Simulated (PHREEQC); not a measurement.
A made-up water analysis in mg/L, 55 °C, pH 6.52, pe 10.5: Na 9.83; K 1.01; Ca 10.7; Mg 0.216; Cl 6.58; S(6) as SO4 31.9; Alkalinity as HCO3 10.1; Ba 0.279; B 0.0354.

Valence states are taken as typed.

Model: ion-association model, wateq4f.dat, run in PHREEQC.

```json
{
  "ionic_strength": "0.00156 mol/kgw",
  "charge_balance_error": "-0.3 %"
}
```

```json
[
 {"species": "Na+", "molality": "0.000427", "activity": "0.000408", "log γ": "-0.020"},
 {"species": "SO4-2", "molality": "0.000316", "activity": "0.000263", "log γ": "-0.080"},
 {"species": "Ca+2", "molality": "0.000252", "activity": "0.000210", "log γ": "-0.080"},
 {"species": "Cl-", "molality": "0.000186", "activity": "0.000177", "log γ": "-0.020"},
 {"species": "HCO3-", "molality": "0.000165", "activity": "0.000157", "log γ": "-0.020"},
 {"species": "CO2", "molality": "9.19e-5", "activity": "9.19e-5", "log γ": "0.000"},
 {"species": "K+", "molality": "2.58e-5", "activity": "2.46e-5", "log γ": "-0.020"},
 {"species": "CaSO4", "molality": "1.42e-5", "activity": "1.42e-5", "log γ": "0.000"},
 {"species": "Mg+2", "molality": "8.04e-6", "activity": "6.70e-6", "log γ": "-0.079"},
 {"species": "H3BO3", "molality": "3.26e-6", "activity": "3.27e-6", "log γ": "0.000"},
 {"species": "Ba+2", "molality": "1.83e-6", "activity": "1.52e-6", "log γ": "-0.080"},
 {"species": "MgSO4", "molality": "8.32e-7", "activity": "8.33e-7", "log γ": "0.000"}
]
```

No solid was allowed to form. Saturation is exceeded, for instance for Barite; the values hold only as long as no solid forms. At this temperature some constants are extrapolated from 25 °C, and those without enthalpy data are left unchanged.
